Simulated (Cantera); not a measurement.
An adiabatic, constant-pressure homogeneous reactor starts with C2H4 : O2 : N2 = 1 : 4.17 : 15.7 (molar parts), equivalence ratio 0.72, at 1725 K and 500000 Pa.

Cantera simulation using GRI-Mech 3.0 (53 species, 325 reactions); the numbers are that mechanism's predictions, not measurements. GRI-Mech 3.0 was tuned for natural gas; its chemistry of ethylene as a main component is partial and can be far from experiment.

**Question.** Predict: time of steepest temperature rise; temperature at 1.00 s; equilibrium temperature; x(O2) at 1.00 s; x(HCO) at 1.00 s; x(NO) at 1.00 s.

**Answer.** 
```
Property                                                             Value
---------------------------------  ---------------------------------------
time of steepest temperature rise                                  3.91 µs
temperature at 1.00 s                                               2883 K
equilibrium temperature                                             2883 K
x(O2) at 1.00 s                      0.0532 (gas-phase equilibrium 0.0532)
x(HCO) at 1.00 s                   3.91e-8 (gas-phase equilibrium 3.91e-8)
x(NO) at 1.00 s                      0.0199 (gas-phase equilibrium 0.0199)
```
